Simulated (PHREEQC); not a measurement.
Part of a PHREEQC output (ion-association model, phreeqc.dat) (species under 1e-09 mol/kgw left out):

```
Initial solution 1.

-----------------------------Solution composition------------------------------

	Elements           Molality       Moles

	C(4)              2.000e-02   2.000e-02
	K                 4.690e-02   4.690e-02
	P                 2.500e-03   2.500e-03
	S(6)              2.200e-03   2.200e-03

----------------------------Description of solution----------------------------

                                       pH  =  10.745      Charge balance
                                       pe  =   4.000
    Specific Conductance (µS/cm,  25°C)  = 5348
                        Density (g/cm³)  =   1.00004
                               Volume (L)  =   1.00346
                        Activity of water  =   0.999
                 Ionic strength (mol/kgw)  =   6.788e-02
                       Mass of water (kg)  =   1.000e+00
                 Total alkalinity (eq/kg)  =   4.000e-02
                       Total CO2 (mol/kg)  =   2.000e-02
                       Temperature (°C)  =  25.00
                  Electrical balance (eq)  =   1.083e-12
 Percent error, 100*(Cat-|An|)/(Cat+|An|)  =   0.00
                               Iterations  =   9
                                  Total H  = 1.110189e+02
                                  Total O  = 5.558573e+01

----------------------------Distribution of species----------------------------

                                               Log       Log       Log    mole V
   Species          Molality    Activity  Molality  Activity     Gamma  cm³/mol

   OH-             7.119e-04   5.625e-04    -3.148    -3.250    -0.102     -3.82
   H2O             5.551e+01   9.988e-01     1.744    -0.001     0.000     18.07
C(4)          2.000e-02
   CO3-2           1.660e-02   7.189e-03    -1.780    -2.143    -0.364     -4.38
   HCO3-           3.396e-03   2.755e-03    -2.469    -2.560    -0.091     25.05
   CO2             1.097e-07   1.114e-07    -6.960    -6.953     0.007     34.43
K             4.690e-02
   K+              4.655e-02   3.687e-02    -1.332    -1.433    -0.101      9.20
   KSO4-           2.612e-04   2.119e-04    -3.583    -3.674    -0.091     34.32
   KHPO4-          8.392e-05   6.807e-05    -4.076    -4.167    -0.091     38.40
P             2.500e-03
   HPO4-2          2.231e-03   9.468e-04    -2.652    -3.024    -0.372      7.57
   PO4-3           1.848e-04   2.375e-05    -3.733    -4.624    -0.891    -21.36
   KHPO4-          8.392e-05   6.807e-05    -4.076    -4.167    -0.091     38.40
   H2PO4-          3.378e-07   2.740e-07    -6.471    -6.562    -0.091     33.50
S(6)          2.200e-03
   SO4-2           1.939e-03   8.177e-04    -2.712    -3.087    -0.375     15.38
   KSO4-           2.612e-04   2.119e-04    -3.583    -3.674    -0.091     34.32

------------------------------Saturation indices-------------------------------

  Phase               SI** log IAP   log K(298 K,   1 atm)

  CO2(g)           -5.48     -6.95   -1.47  CO2
  H2(g)           -29.54    -32.64   -3.10  H2
  H2O(g)           -1.50     -0.00    1.50  H2O
  O2(g)           -24.21    -27.10   -2.89  O2

**For a gas, SI = log10(fugacity). Fugacity = pressure * phi / 1 atm.
  For ideal gases, phi = 1.
```

Problem. What share of the P does its main species hold, and what mean charge does dissolved P carry?

Solution. HPO4-2 holds 89 % of the P; over all its species the charge per P is -2.04.

No solid was allowed to form. Complexes and solids missing from the database can't appear. Rows of some solids may be left out of the saturation table. The pe isn't typed and stays at its default of 4, so the indices of metals, sulfur and redox gases mean little.
